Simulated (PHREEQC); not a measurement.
Predominance of Mn at 25 °C: total Mn 0.0005 mol/kgw, in an inert sodium salt; pH is set by adding NaOH or an inert acid, and the ionic strength runs from 0.0037 to 0.54 mol/kgw over the map. No CO2 enters from the air. The second axis is log10 of total C(4) in mol/kgw; Mn is present as Mn(2), closed to oxygen. Solids allowed: Rhodochrosite, Pyrochroite. Others were left out.  Each point names the form that holds most of the Mn.

Equilibrium calculation in PHREEQC: ion-association model, wateq4f.dat.

```
log total C(4) | pH from 4 to 13 in steps of 0.56
    -1 | AAABBBBBBBBBBBBCC
 -1.42 | AAABBBBBBBBBBBBCC
 -1.83 | AAAABBBBBBBBBBBCC
 -2.25 | AAAABBBBBBBBBBCCC
 -2.67 | AAAABBBBBBBBBBCCC
 -3.08 | AAAAABBBBBBBBBCCC
  -3.5 | AAAAAABBBBBBBCCCC
 -3.92 | AAAAAAAAAACCCCCCC
 -4.33 | AAAAAAAAAACCCCCCC
 -4.75 | AAAAAAAAAACCCCCCC
 -5.17 | AAAAAAAAAACCCCCCC
 -5.58 | AAAAAAAAAACCCCCCC
    -6 | AAAAAAAAAACCCCCCC
```

Key: A = Mn+2, B = Rhodochrosite (solid), C = Pyrochroite (solid).

Phases and species missing from the database can't appear, and slow reactions may keep a real system off this map.
